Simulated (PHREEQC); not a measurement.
HF is added in steps, without added water, to 1 kg of water holding 0.14 mol/kgw Pb(NO3)2, 0.00084 mol/kgw ZnCl2 and 3.5e-05 mol/kgw HCl, at 25 °C. Oxygen is held at 0.21 atm. CO2 from the air is kept out. Only these solids could form: PbF2, Matlockite, Zn(OH)2-e, Zn5(OH)8Cl2, Litharge, Cotunnite, Laurionite, ZnF2.

Base run: PHREEQC, ion-association model, wateq4f.dat. Each further column changes one thing. The table gives HF (mol/kgw).

| HF added (mol) | base | temperature from 25 to 60 °C | Pb(NO3)2 from 0.14 to 0.014 mol/kgw | ZnCl2 from 0.00084 to 0.0042 mol/kgw | no solid may form |
|---|---|---|---|---|---|
| 0 | 0 | 0 | 0 | 0 | 0 |
| 0.021 | 0.0119 | 0.0149 | 0.0148 | 0.0101 | 0.0144 |
| 0.049 | 0.0266 | 0.0342 | 0.0336 | 0.0267 | 0.0336 |
| 0.07 | 0.0371 | 0.0483 | 0.0463 | 0.0372 | 0.0466 |
| 0.091 | 0.0470 | 0.0621 | 0.0583 | 0.0472 | 0.0587 |
| 0.119 | 0.0596 | 0.0800 | 0.0732 | 0.0599 | 0.0735 |
| 0.14 | 0.0687 | 0.0932 | 0.0837 | 0.0689 | 0.0838 |
| 0.161 | 0.0774 | 0.106 | 0.0937 | 0.0777 | 0.0936 |
| 0.189 | 0.0886 | 0.123 | 0.106 | 0.0889 | 0.106 |
| 0.21 | 0.0968 | 0.135 | 0.115 | 0.0970 | 0.115 |
| 0.231 | 0.105 | 0.147 | 0.124 | 0.105 | 0.123 |
| 0.259 | 0.115 | 0.163 | 0.135 | 0.115 | 0.134 |
| 0.28 | 0.122 | 0.175 | 0.143 | 0.122 | 0.142 |

wateq4f.dat counts part of the HF as a dimer, H2F2, which phreeqc.dat doesn't know; its constant is uncertain. At this temperature some constants are extrapolated from 25 °C, and those without enthalpy data are left unchanged. In at least one series the solution becomes supersaturated in solids that the run did not let form, among them PbF2, Matlockite.
